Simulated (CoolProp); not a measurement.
A simple Rankine cycle with R1234ze(Z): condensing at 319.15 K, boiler at 2.99 MPa, turbine inlet 428.9 K, turbine efficiency 0.6, pump efficiency 0.7, no recuperator. Each further row changes one setting.

The numbers come from the reference Helmholtz-energy equation of state, Akasaka 2019 in CoolProp.

```tsv
case	thermal efficiency (%)	net work (kJ/kg)	heat in (kJ/kg)	turbine exit temperature (K)	volume ratio over the turbine
as stated	[?]	25.0	257	[?]	[?]
condensing temperature 311.15 K	10.6	[?]	267	[?]	[?]
boiler pressure 2.09 MPa	[?]	24.4	277	379.7	6.67
turbine efficiency 0.5	7.9	20.3	257	[?]	11.3
```

Task: Some entries are withheld; supply them.

Result: 
- as stated, thermal efficiency (%): 9.7
- as stated, turbine exit temperature (K): 359.1
- as stated, volume ratio over the turbine: 11.1
- condensing temperature 311.15 K, net work (kJ/kg): 28.3
- condensing temperature 311.15 K, turbine exit temperature (K): 354.2
- condensing temperature 311.15 K, volume ratio over the turbine: 14.1
- boiler pressure 2.09 MPa, thermal efficiency (%): 8.8
- turbine efficiency 0.5, turbine exit temperature (K): 363.9
